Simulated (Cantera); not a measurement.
An isothermal, constant-pressure homogeneous reactor starts with C2H6 : O2 : N2 = 0.02 : 0.003 : 1 (molar parts), at 1200 K and 1.00 bar.

Model: GRI-Mech 3.0 (53 species, 325 reactions), integrated in Cantera. GRI-Mech 3.0 stops at C3 and has no aromatics, soot or wall deposition, so with more carbon than oxygen in the feed, carbon stays in small species such as C2H2 where larger ones or solid carbon would form.

Question: Predict: x(C2H6) at 2.00 s; x(O2) at 2.00 s; x(C2H2) at 2.00 s; x(CH3) at 2.00 s.

Answer: 
* **x(C2H6) at 2.00 s**: 2.03e-5 (gas-phase equilibrium 2.77e-6)
* **x(O2) at 2.00 s**: 1.15e-8 (gas-phase equilibrium <1e-12)
* **x(C2H2) at 2.00 s**: 0.00990 (gas-phase equilibrium 0.00231)
* **x(CH3) at 2.00 s**: 3.86e-7 (gas-phase equilibrium 2.27e-7)
